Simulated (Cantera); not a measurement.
What does this Cantera script print?

```python
import numpy as np
import cantera as ct

gas_names = [...]  # 136 gases of nasa_gas.yaml made of C, H, N, O
cond_names = """
    C(gr) C6H6(L) C7H8(L) C8H18(L),n-octa H2O(s) H2O(L)
""".split()


# ... load() reads the species with a 1 bar reference pressure and builds the phases ...
atoms = {
    'CH4': {'C': 1, 'H': 4},
    'NH3': {'N': 1, 'H': 3},
    'H2': {'H': 2},
    'H2O': {'H': 2, 'O': 1},
}
top_T = {'C(gr)': 4500}  # K; cautious upper limits of use, not melting points


# ... equilibrate(T, P, feed) seeds the gas with the atoms and calls Mixture.equilibrate('TP', solver="vcs", rtol=1e-11, max_steps=5000) ...
results = []
feed = {'CH4': 1, 'NH3': 2.5, 'H2': 4.7, 'H2O': 2.3}  # mol
T = 548.15  # K
P = 133.322  # Pa
mix = equilibrate(T, P, feed)
results.append((T, P, feed, dict(zip(mix.species_names, mix.species_moles))))
print(gas.report(threshold=0.0001))
for i in range(1, mix.n_phases):
    print(f"{mix.phase(i).name:16s} {mix.phase_moles(i):12.5e} mol")
```

Result:

```
       temperature   548.15 K
          pressure   133.32 Pa
           density   0.00024481 kg/m^3
  mean mol. weight   8.3689 kg/kmol
   phase of matter   gas

                          1 kg             1 kmol
                     ---------------   ---------------
          enthalpy       -4.7624e+06       -3.9856e+07  J
   internal energy        -5.307e+06       -4.4414e+07  J
           entropy             27845        2.3303e+05  J/K
    Gibbs function       -2.0026e+07       -1.6759e+08  J
 heat capacity c_p            3817.3             31947  J/K
 heat capacity c_v            2823.8             23632  J/K

                      mass frac. Y      mole frac. X     chem. pot. / RT
                     ---------------   ---------------   ---------------
               CH4           0.14002           0.07304           -48.743
                CO        0.00069341        0.00020718           -63.666
               CO2          0.016614         0.0031594           -125.17
                H2           0.15871           0.65886           -23.291
               H2O           0.36425           0.16921           -84.794
                N2           0.31967          0.095497           -32.552
     [ +130 minor]        4.9149e-05        2.4151e-05

C(gr)             0.00000e+00 mol
H2O(L)            0.00000e+00 mol
```

These are equilibrium values from Cantera (NASA tables, ideal gas, pure condensed phases), not measurements of a reactor.
